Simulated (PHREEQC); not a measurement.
Part of a PHREEQC output (ion-association model, phreeqc.dat) (species under 1e-09 mol/kgw left out):

```
Initial solution 1.

-----------------------------Solution composition------------------------------

	Elements           Molality       Moles

	N(5)              1.620e-01   1.620e-01
	Na                1.200e-01   1.200e-01
	Pb                2.100e-02   2.100e-02

----------------------------Description of solution----------------------------

                                       pH  =   4.906      Charge balance
                                       pe  =   4.000
    Specific Conductance (µS/cm,  25°C)  = 14714
                        Density (g/cm³)  =   1.00984
                               Volume (L)  =   1.00725
                        Activity of water  =   0.995
                 Ionic strength (mol/kgw)  =   1.658e-01
                       Mass of water (kg)  =   1.000e+00
                 Total alkalinity (eq/kg)  =  -2.679e-14
                       Temperature (°C)  =  25.00
                  Electrical balance (eq)  =  -6.539e-13
 Percent error, 100*(Cat-|An|)/(Cat+|An|)  =  -0.00
                               Iterations  =   7
                                  Total H  = 1.110125e+02
                                  Total O  = 5.599223e+01

----------------------------Distribution of species----------------------------

                                               Log       Log       Log    mole V
   Species          Molality    Activity  Molality  Activity     Gamma  cm³/mol

   H+              1.543e-05   1.242e-05    -4.812    -4.906    -0.094      0.00
   OH-             1.123e-09   8.108e-10    -8.950    -9.091    -0.141     -3.57
   H2O             5.551e+01   9.950e-01     1.744    -0.002     0.000     18.07
N(5)          1.620e-01
   NO3-            1.534e-01   1.091e-01    -0.814    -0.962    -0.148     29.86
   PbNO3+          8.590e-03   6.483e-03    -2.066    -2.188    -0.122     (0)
Na            1.200e-01
   Na+             1.200e-01   9.087e-02    -0.921    -1.042    -0.121     -0.98
Pb            2.100e-02
   Pb+2            1.239e-02   4.019e-03    -1.907    -2.396    -0.489    -14.70
   PbNO3+          8.590e-03   6.483e-03    -2.066    -2.188    -0.122     (0)
   PbOH+           8.318e-06   6.278e-06    -5.080    -5.202    -0.122     (0)
   Pb2OH+3         7.110e-06   5.649e-07    -5.148    -6.248    -1.100     (0)

------------------------------Saturation indices-------------------------------

  Phase               SI** log IAP   log K(298 K,   1 atm)

  H2(g)           -17.86    -20.96   -3.10  H2
  H2O(g)           -1.51     -0.00    1.50  H2O
  O2(g)           -47.57    -50.46   -2.89  O2
  Pb(OH)2          -0.74      7.41    8.15  Pb(OH)2

**For a gas, SI = log10(fugacity). Fugacity = pressure * phi / 1 atm.
  For ideal gases, phi = 1.
```

Question: What share of the Pb does its main species hold, and what mean charge does dissolved Pb carry?

Answer: Pb+2 holds 59 % of the Pb; over all its species the charge per Pb is 1.59.

This is a speciation only: nothing precipitates in the calculation. Species that the database lacks are ignored. Rows of some solids may be left out of the saturation table. The pe isn't typed and stays at its default of 4, so the indices of metals, sulfur and redox gases mean little. The printed conductance leaves out ions that have no diffusion coefficient in the database.
